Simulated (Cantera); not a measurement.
An isothermal, constant-pressure homogeneous reactor starts with C2H4 : O2 : N2 = 0.0035 : 0.024 : 1 (molar parts), at 900 K and 1.00 atm.

Cantera simulation using GRI-Mech 3.0 (53 species, 325 reactions); the numbers are that mechanism's predictions, not measurements. GRI-Mech 3.0 was tuned for natural gas; its chemistry of ethylene as a main component is partial and can be far from experiment. Below about 1000 K GRI-Mech 3.0 lacks low-temperature oxidation paths.

Predict: x(C2H4) at 30.0 s; x(O2) at 30.0 s; x(H2O2) at 30.0 s; x(H2) at 30.0 s; x(N2O) at 30.0 s; x(C2H2) at 30.0 s.


| Property | Result |
|---|---|
| x(C2H4) at 30.0 s | 3.26e-5 (gas-phase equilibrium <1e-12) |
| x(O2) at 30.0 s | 0.0155 (gas-phase equilibrium 0.0131) |
| x(H2O2) at 30.0 s | 1.47e-5 (gas-phase equilibrium <1e-12) |
| x(H2) at 30.0 s | 0.000178 (gas-phase equilibrium <1e-12) |
| x(N2O) at 30.0 s | 2.91e-9 (gas-phase equilibrium 2.66e-10) |
| x(C2H2) at 30.0 s | 2.25e-6 (gas-phase equilibrium <1e-12) |
